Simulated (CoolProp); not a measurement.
The fluid at 298.15 K and 0.35 MPa (liquid) is heated at constant pressure to 413.7 K. The same conditions are run with several fluids, on thermodynamics alone (safety and materials aside).

Computed with CoolProp (reference Helmholtz-energy equation of state of each fluid (R1234ze(Z): Akasaka 2019; neopentane: Lemmon 2006; o-xylene: Zhou 2012; 1,2-dichloroethane: Thol 2015; n-nonane: Lemmon 2006)).

| fluid | heat (kJ/kg) | final phase | final density (kg/m³) |
|---|---|---|---|
| R1234ze(Z) | 315 | gas | 12.1 |
| neopentane | 530 | gas | 7.68 |
| o-xylene | 226 | liquid | 774 |
| 1,2-dichloroethane | 449 | gas | 10.8 |
| n-nonane | 282 | liquid | 619 |
